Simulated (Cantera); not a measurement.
A Cantera script and what it prints.

```python
import numpy as np
import cantera as ct

gas_names = """
    O2 CO2 SiO
""".split()
cond_names = """
    Si(cr) Si(L) SiO2(Lqz) SiO2(hqz) SiO2(L) C(gr)
""".split()


# ... load() reads the species with a 1 bar reference pressure and builds the phases ...
species = {s.name: s for s in load("nasa_gas.yaml", gas_names) + load("nasa_condensed.yaml", cond_names)}
# Each term lists the table entries of one substance; the one whose range holds T is used.
reactions = {
    'Si + O2(g) = SiO2':
        [(-1, ['Si(cr)', 'Si(L)']), (-1, ['O2']), (1, ['SiO2(Lqz)', 'SiO2(hqz)', 'SiO2(L)'])],
    'C + O2(g) = CO2(g)':
        [(-1, ['C(gr)']), (-1, ['O2']), (1, ['CO2'])],
    '2 Si + O2(g) = 2 SiO(g)':
        [(-2, ['Si(cr)', 'Si(L)']), (-1, ['O2']), (2, ['SiO'])],
}


def pick(names, T):
    return next(species[n] for n in names if species[n].thermo.min_temp <= T <= species[n].thermo.max_temp)


results = []
for label, terms in reactions.items():
    print(label)
    print("     T/K   dH/kJ  dS/(J/K)   dG/kJ   log10 K")
    for T in [1998, 2098, 2198, 2298, 2398, 2498, 2598, 2698, 2798, 2898, 2998]:
        used = [(nu, pick(names, T)) for nu, names in terms]
        dH = sum(nu * s.thermo.h(T) for nu, s in used) / 1e6
        dS = sum(nu * s.thermo.s(T) for nu, s in used) / 1e3
        dG = dH - T * dS / 1e3
        logK = -dG * 1e6 / (ct.gas_constant * T * np.log(10))
        results.append((label, T, dH, dS, dG, logK, [s.name for _, s in used]))
        print(f"{T:8g} {dH:8.1f} {dS:8.1f} {dG:8.1f} {logK:8.2f}")
```

Output:

```
Si + O2(g) = SiO2
     T/K   dH/kJ  dS/(J/K)   dG/kJ   log10 K
    1998   -935.5   -192.4   -551.1    14.41
    2098   -933.4   -191.4   -531.9    13.24
    2198   -931.4   -190.4   -512.8    12.19
    2298   -929.4   -189.5   -493.8    11.23
    2398   -927.4   -188.7   -474.9    10.34
    2498   -925.4   -187.9   -456.1     9.54
    2598   -923.5   -187.1   -437.4     8.79
    2698   -921.6   -186.4   -418.7     8.11
    2798   -919.7   -185.7   -400.1     7.47
    2898   -917.8   -185.0   -381.5     6.88
    2998   -915.9   -184.4   -363.1     6.33
C + O2(g) = CO2(g)
     T/K   dH/kJ  dS/(J/K)   dG/kJ   log10 K
    1998   -396.8     -0.3   -396.3    10.36
    2098   -397.1     -0.4   -396.2     9.87
    2198   -397.4     -0.5   -396.2     9.42
    2298   -397.7     -0.7   -396.1     9.00
    2398   -398.0     -0.8   -396.1     8.63
    2498   -398.3     -0.9   -396.0     8.28
    2598   -398.6     -1.1   -395.9     7.96
    2698   -399.0     -1.2   -395.8     7.66
    2798   -399.4     -1.3   -395.6     7.39
    2898   -399.8     -1.5   -395.5     7.13
    2998   -400.2     -1.6   -395.4     6.89
2 Si + O2(g) = 2 SiO(g)
     T/K   dH/kJ  dS/(J/K)   dG/kJ   log10 K
    1998   -329.7     91.8   -513.0    13.41
    2098   -331.4     90.9   -522.1    13.00
    2198   -333.2     90.1   -531.1    12.62
    2298   -335.0     89.3   -540.1    12.28
    2398   -336.8     88.5   -549.0    11.96
    2498   -338.6     87.8   -557.8    11.66
    2598   -340.4     87.0   -566.6    11.39
    2698   -342.3     86.4   -575.2    11.14
    2798   -344.1     85.7   -583.8    10.90
    2898   -346.0     85.0   -592.4    10.68
    2998   -347.8     84.4   -600.8    10.47
```

Cantera with NASA thermochemical tables; ideal gases at 1 bar, condensed phases pure. The tables hold silica as quartz up to 1696 K and as liquid above; real silica melts near 1996 K as cristobalite. Condensed species are held in their standard states even where they would react or evaporate.
